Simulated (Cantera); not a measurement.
A freely propagating, adiabatic, planar premixed flame of C2H6 : O2 : N2 = 1 : 2.69 : 10.1 (molar parts), equivalence ratio 1.3, unburnt at 550 K and 5.00 bar; mixture-averaged transport, grid criteria slope 0.08 and curve 0.16, no radiation.

Detailed kinetics in Cantera: GRI-Mech 3.0 (53 species, 325 reactions). Burning velocities carry a grid error of a few per cent, more on coarse grids.

### Question
How do the results move with these cheaper or finer settings: unity-Lewis-number transport; multicomponent transport; multicomponent+Soret transport; grid criteria slope 0.5, curve 1; grid criteria slope 0.25, curve 0.5; grid criteria slope 0.03, curve 0.06?

### Answer
```tsv
setting	laminar burning velocity	thermal thickness	peak x(CH2)	peak x(C2H4)	grid points
as above	68.2 cm/s	0.0884 mm	8.31e-5	0.00942	147
unity-Lewis-number transport	50.3 cm/s	0.108 mm	7.30e-5	0.00723	153
multicomponent transport	68.3 cm/s	0.0897 mm	8.31e-5	0.00952	147
multicomponent+Soret transport	68.0 cm/s	0.0891 mm	8.30e-5	0.00956	150
grid criteria slope 0.5, curve 1	74.5 cm/s	0.0980 mm	8.27e-5	0.00931	37
grid criteria slope 0.25, curve 0.5	71.0 cm/s	0.0918 mm	8.31e-5	0.00941	60
grid criteria slope 0.03, curve 0.06	67.8 cm/s	0.0873 mm	8.32e-5	0.00940	371
```
The base run took around 4 core-seconds (rough).
Unity Lewis numbers drop preferential diffusion, which matters most where H2 and H carry the flame; Soret adds thermal diffusion.
